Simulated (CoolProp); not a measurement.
A single-stage vapour-compression cycle with CF3OCH3 (HFE-143m): evaporating at 248.15 K (dew point), condensing at 272.15 K (bubble point), superheat 0 K, subcooling 5 K, compressor efficiency 0.85, no pressure losses. Each further row changes one setting.

Values from CoolProp's reference Helmholtz-energy equation of state, Akasaka 2012.

| case | cooling COP | pressure ratio | discharge temperature (K) | refrigerating effect (kJ/kg) | volumetric capacity (kJ/m³) |
|---|---|---|---|---|---|
| as stated | 8.28 | 2.60 | 278.9 | 189 | 918 |
| evaporating temperature 253.15 K | … | 2.10 | … | … | 1150 |
| condensing temperature 267.15 K | … | … | … | 196 | 951 |
| subcooling 10 K | 8.58 | 2.60 | 278.9 | 196 | 951 |
| superheat 10 K | 8.26 | 2.60 | … | 198 | … |
| compressor efficiency 0.75 | 7.31 | 2.60 | 282.1 | 189 | 918 |

Q: Some entries are withheld; supply them.

A: 
- evaporating temperature 253.15 K, cooling COP: 10.9
- evaporating temperature 253.15 K, discharge temperature (K): 277.2
- evaporating temperature 253.15 K, refrigerating effect (kJ/kg): 193
- condensing temperature 267.15 K, cooling COP: 10.7
- condensing temperature 267.15 K, pressure ratio: 2.17
- condensing temperature 267.15 K, discharge temperature (K): 272.9
- superheat 10 K, discharge temperature (K): 289.2
- superheat 10 K, volumetric capacity (kJ/m³): 916
